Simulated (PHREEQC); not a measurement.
PHREEQC input (Pitzer model, pitzer.dat):

```
SOLUTION 1
  temp 25
  units mol/kgw
  pH 7 charge
  Cl 4.29
  Na 3.9
  Mn 0.14
  Li 0.11
  C(4) 1 CO2(g) 0
END
```

Output:

```
Initial solution 1.

-----------------------------Solution composition------------------------------

	Elements           Molality       Moles

	C(4)              1.832e-02   1.832e-02  Equilibrium with CO2(g)
	Cl                4.290e+00   4.290e+00
	Li                1.100e-01   1.100e-01
	Mn                1.400e-01   1.400e-01
	Na                3.900e+00   3.900e+00

----------------------------Description of solution----------------------------

                                       pH  =   3.411      Charge balance
                                       pe  =   4.000
    Specific Conductance (µS/cm,  25°C)  = 205538
                        Density (g/cm³)  =   1.14758
                               Volume (L)  =   1.09013
                        Activity of water  =   0.839
                 Ionic strength (mol/kgw)  =   4.430e+00
                       Mass of water (kg)  =   1.000e+00
                 Total alkalinity (eq/kg)  =  -1.202e-14
                       Total CO2 (mol/kg)  =   1.832e-02
                       Temperature (°C)  =  25.00
                  Electrical balance (eq)  =  -3.325e-09
 Percent error, 100*(Cat-|An|)/(Cat+|An|)  =  -0.00
                               Iterations  =  18
                         Gamma iterations  =   5
                      Osmotic coefficient  =   1.15113
                         Density of water  =   0.99704
                                  Total H  = 1.110127e+02
                                  Total O  = 5.554298e+01

----------------------------Distribution of species----------------------------

                                                    MacInnes  MacInnes
                                MacInnes       Log       Log       Log    mole V
   Species          Molality    Activity  Molality  Activity     Gamma  cm³/mol

   H+              1.139e-04   3.878e-04    -3.944    -3.411     0.532      0.00
   OH-             6.682e-11   2.190e-11   -10.175   -10.660    -0.484      2.68
   H2O             5.551e+01   8.391e-01     1.744    -0.076     0.000     18.07
C(4)          1.832e-02
   CO2             1.821e-02   3.384e-02    -1.740    -1.471     0.269     34.43
   HCO3-           1.139e-04   3.336e-05    -3.944    -4.477    -0.533     34.03
   CO3-2           3.764e-10   3.939e-12    -9.424   -11.405    -1.980      6.57
Cl            4.290e+00
   Cl-             4.290e+00   2.503e+00     0.632     0.398    -0.234     19.84
Li            1.100e-01
   Li+             1.100e-01   2.531e-01    -0.959    -0.597     0.362      0.07
Mn            1.400e-01
   Mn+2            1.400e-01   8.450e-02    -0.854    -1.073    -0.219    -14.34
Na            3.900e+00
   Na+             3.900e+00   4.464e+00     0.591     0.650     0.059      0.88

------------------------------Saturation indices-------------------------------

  Phase               SI** log IAP   log K(298 K,   1 atm)

  CO2(g)           -0.00     -1.47   -1.47  CO2	 Pressure   1.0 atm, phi 0.994
  H2O(g)           -1.58     -0.08    1.50  H2O
  Halite           -0.53      1.05    1.58  NaCl
  Nahcolite        -3.42    -14.17  -10.74  NaHCO3
  Natron          -10.04    -10.87   -0.82  Na2CO3:10H2O
  Trona           -13.04    -24.42  -11.38  Na3H(CO3)2:2H2O

**For a gas, SI = log10(fugacity). Fugacity = pressure * phi / 1 atm.
  For ideal gases, phi = 1.
```

This is a speciation only: nothing precipitates in the calculation. In brines, pH and single-ion activities rest on the MacInnes convention. Rows of some solids may be left out of the saturation table. The pe isn't typed and stays at its default of 4, so the indices of metals, sulfur and redox gases mean little.
